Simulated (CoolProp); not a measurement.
A single-stage vapour-compression cycle with the fluid: evaporating at 320.15 K (dew point), condensing at 358.15 K (bubble point), superheat 2 K, subcooling 0 K, compressor efficiency 0.75, no pressure losses. The same conditions are run with several fluids, on thermodynamics alone (safety and materials aside).

The numbers come from the reference Helmholtz-energy equation of state of each fluid (R113: Marx 1992; chloromethane (R40): Thol 2014; R11: Jacobsen 1992; R1234ze(Z): Akasaka 2019; R123: Younglove 1994; R1234yf: Lemmon 2022) in CoolProp.

```csv
fluid,cooling COP,pressure ratio,discharge temperature (K),refrigerating effect (kJ/kg),volumetric capacity (kJ/m³)
R113,5.33,3.04,358.1,109,791
chloromethane (R40),5.18,2.33,394.1,279,6500
R11,5.49,2.73,370.0,138,1630
R1234ze(Z),5.10,2.70,364.0,140,2410
R123,5.29,2.86,361.3,122,1450
R1234yf,3.45,2.30,364.1,62.3,4280
```

The compression ends wet for: R113.
